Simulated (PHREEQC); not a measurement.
PHREEQC input (ion-association model, phreeqc.dat):

```
SOLUTION 1
  temp 25
  units mol/kgw
  pH 7 charge
  Cl 0.135
  Sr 0.019
  S(6) 0.18
  Na 0.457
END
```

Output (species under 1e-10 mol/kgw left out):

```
Initial solution 1.

-----------------------------Solution composition------------------------------

	Elements           Molality       Moles

	Cl                1.350e-01   1.350e-01
	Na                4.570e-01   4.570e-01
	S(6)              1.800e-01   1.800e-01
	Sr                1.900e-02   1.900e-02

----------------------------Description of solution----------------------------

                                       pH  =   7.219      Charge balance
                                       pe  =   4.000
    Specific Conductance (µS/cm,  25°C)  = 32248
                        Density (g/cm³)  =   1.02561
                               Volume (L)  =   1.00843
                        Activity of water  =   0.988
                 Ionic strength (mol/kgw)  =   5.548e-01
                       Mass of water (kg)  =   1.000e+00
                 Total alkalinity (eq/kg)  =   2.206e-17
                       Temperature (°C)  =  25.00
                  Electrical balance (eq)  =   1.913e-16
 Percent error, 100*(Cat-|An|)/(Cat+|An|)  =   0.00
                               Iterations  =   8
                                  Total H  = 1.110124e+02
                                  Total O  = 5.622622e+01

----------------------------Distribution of species----------------------------

                                               Log       Log       Log    mole V
   Species          Molality    Activity  Molality  Activity     Gamma  cm³/mol

   OH-             2.650e-07   1.654e-07    -6.577    -6.781    -0.205     -2.83
   H+              7.940e-08   6.042e-08    -7.100    -7.219    -0.119      0.00
   H2O             5.551e+01   9.876e-01     1.744    -0.005     0.000     18.07
Cl            1.350e-01
   Cl-             1.350e-01   8.681e-02    -0.870    -1.061    -0.192     18.72
Na            4.570e-01
   Na+             4.067e-01   2.915e-01    -0.391    -0.535    -0.145     -0.59
   NaSO4-          5.034e-02   3.454e-02    -1.298    -1.462    -0.164     20.45
S(6)          1.800e-01
   SO4-2           1.200e-01   2.364e-02    -0.921    -1.626    -0.706     17.20
   NaSO4-          5.034e-02   3.454e-02    -1.298    -1.462    -0.164     20.45
   SrSO4           9.619e-03   1.093e-02    -2.017    -1.961     0.055     24.24
   HSO4-           1.886e-07   1.389e-07    -6.725    -6.857    -0.133     40.90
Sr            1.900e-02
   SrSO4           9.619e-03   1.093e-02    -2.017    -1.961     0.055     24.24
   Sr+2            9.381e-03   2.371e-03    -2.028    -2.625    -0.597    -16.62
   SrOH+           2.946e-09   1.988e-09    -8.531    -8.702    -0.171     (0)

------------------------------Saturation indices-------------------------------

  Phase               SI** log IAP   log K(298 K,   1 atm)

  Celestite         2.41     -4.25   -6.66  SrSO4
  H2(g)           -22.49    -25.59   -3.10  H2
  H2O(g)           -1.51     -0.01    1.50  H2O
  Halite           -3.17     -1.60    1.57  NaCl
  O2(g)           -38.32    -41.22   -2.89  O2

**For a gas, SI = log10(fugacity). Fugacity = pressure * phi / 1 atm.
  For ideal gases, phi = 1.
```

No solid was allowed to form. Examples of supersaturated solids here: Celestite. Others may be too. Complexes and solids missing from the database can't appear. Rows of some solids may be left out of the saturation table. The pe isn't typed and stays at its default of 4, so the indices of metals, sulfur and redox gases mean little.
